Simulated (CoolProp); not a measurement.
CF3OCH3 (HFE-143m) along the isobar 1900 kPa: density (kg/m³) from the reference equation and from simpler models built on Tc = 377.9 K, pc = 3645 kPa, ω = 0.289; each cubic takes its own stable root.

Values from CoolProp's reference Helmholtz-energy equation of state, Akasaka 2012.

| T (K) | phase | reference |
|---|---|---|
| 357.4 | gas | 90.22 |
| 363.7 | gas | 85.67 |
| 370 | gas | 81.85 |
| 376.2 | gas | 78.60 |
| 382.5 | gas | 75.71 |
| 388.7 | gas | 73.16 |
| 395 | gas | 70.83 |
| 401.2 | gas | 68.75 |
| 407.5 | gas | 66.80 |
| 413.7 | gas | 65.04 |
| 420 | gas | 63.38 |

Q: How far does each simpler model (Redlich-Kwong, Peng-Robinson) lie from the reference over these 11 states: mean and median of the absolute difference, and the worst?

A: 
- Redlich-Kwong: mean 1.8 %, median 1.4 %, worst -4.9 % at 357.4 K and 1900 kPa
- Peng-Robinson: mean 0.4 %, median 0.5 %, worst -0.9 % at 357.4 K and 1900 kPa
